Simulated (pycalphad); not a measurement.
Computed with pycalphad from the COST 507 light-alloy database (1999), at 1 atm. These are 1990s assessments: newer ones move some temperatures and phases. Phase fractions are per mole of atoms.

### Question
Give the equilibrium state of Si-20.45Mn (at.%) at 1050 K.

### Answer
MN11SI19, fraction 0.558, with 36.7 Mn at.%; diamond (Si), fraction 0.442, with no Mn at.%.

### Question
Give the equilibrium state of Si-20.45Mn (at.%) at 1550 K.

### Answer
```
T = 1550.00 K, P = 101325 Pa, N = 1 mol of atoms
G = -81799 J/mol, H = 57957 J/mol, S = 90.17 J/(mol K)  (SER reference)
chemical potentials (J/mol): Si -59910, Mn -166947
phase             fraction      x(Si)      x(Mn)
LIQUID              0.9296     0.7800     0.2200
DIAMOND_A4          0.0704     1.0000       none
```

Database names, with the compositions (at.%) that they take in these runs: MN11SI19: Si 63 Mn 37. DIAMOND_A4 is diamond (Si). An entry "none" or "no" means that the model of the phase leaves that element out.
